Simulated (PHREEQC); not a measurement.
Part of a PHREEQC output (ion-association model, phreeqc.dat) (species under 1e-09 mol/kgw left out):

```
Initial solution 1.

-----------------------------Solution composition------------------------------

	Elements           Molality       Moles

	Cl                6.600e-05   6.600e-05
	F                 1.600e-03   1.600e-03
	Na                5.967e-02   5.967e-02
	S(6)              5.800e-02   5.800e-02

----------------------------Description of solution----------------------------

                                       pH  =   1.702      Charge balance
                                       pe  =   4.000
    Specific Conductance (µS/cm,  44°C)  = 19501
                        Density (g/cm³)  =   0.99584
                               Volume (L)  =   1.01124
                        Activity of water  =   0.998
                 Ionic strength (mol/kgw)  =   1.045e-01
                       Mass of water (kg)  =   1.000e+00
                 Total alkalinity (eq/kg)  =  -5.800e-02
                       Temperature (°C)  =  44.00
                  Electrical balance (eq)  =  -4.982e-12
 Percent error, 100*(Cat-|An|)/(Cat+|An|)  =  -0.00
                               Iterations  =   9
                                  Total H  = 1.110704e+02
                                  Total O  = 5.573822e+01

----------------------------Distribution of species----------------------------

                                               Log       Log       Log    mole V
   Species          Molality    Activity  Molality  Activity     Gamma  cm³/mol

   H+              2.427e-02   1.987e-02    -1.615    -1.702    -0.087      0.00
   H2O             5.551e+01   9.976e-01     1.744    -0.001     0.000     18.19
Cl            6.600e-05
   Cl-             6.600e-05   4.994e-05    -4.180    -4.302    -0.121     18.60
F             1.600e-03
   HF              1.549e-03   1.586e-03    -2.810    -2.800     0.010     13.18
   F-              4.970e-05   3.734e-05    -4.304    -4.428    -0.124     -1.06
   NaF             9.283e-07   9.509e-07    -6.032    -6.022     0.010      7.82
   HF2-            3.272e-07   2.526e-07    -6.485    -6.598    -0.112     22.90
Na            5.967e-02
   Na+             5.704e-02   4.425e-02    -1.244    -1.354    -0.110     -0.33
   NaSO4-          2.629e-03   2.049e-03    -2.580    -2.688    -0.108     15.58
   NaF             9.283e-07   9.509e-07    -6.032    -6.022     0.010      7.82
S(6)          5.800e-02
   HSO4-           3.218e-02   2.484e-02    -1.492    -1.605    -0.112     41.44
   SO4-2           2.319e-02   8.250e-03    -1.635    -2.084    -0.449     17.25
   NaSO4-          2.629e-03   2.049e-03    -2.580    -2.688    -0.108     15.58

------------------------------Saturation indices-------------------------------

  Phase               SI** log IAP   log K(317 K,   1 atm)

  H2(g)           -11.50    -14.63   -3.13  H2
  H2O(g)           -1.05     -0.00    1.05  H2O
  Halite           -7.24     -5.66    1.58  NaCl
  O2(g)           -54.35    -57.36   -3.00  O2

**For a gas, SI = log10(fugacity). Fugacity = pressure * phi / 1 atm.
  For ideal gases, phi = 1.
```

Task: What share of the F does its main species hold, and what mean charge does dissolved F carry?

Result: HF holds 97 % of the F; over all its species the charge per F is -0.03.

This is a speciation only: nothing precipitates in the calculation. At this temperature some constants are extrapolated from 25 °C, and those without enthalpy data are left unchanged. Rows of some solids may be left out of the saturation table. The pe isn't typed and stays at its default of 4, so the indices of metals, sulfur and redox gases mean little. Solids whose constants lack an enthalpy keep their 25 °C log K in the table.
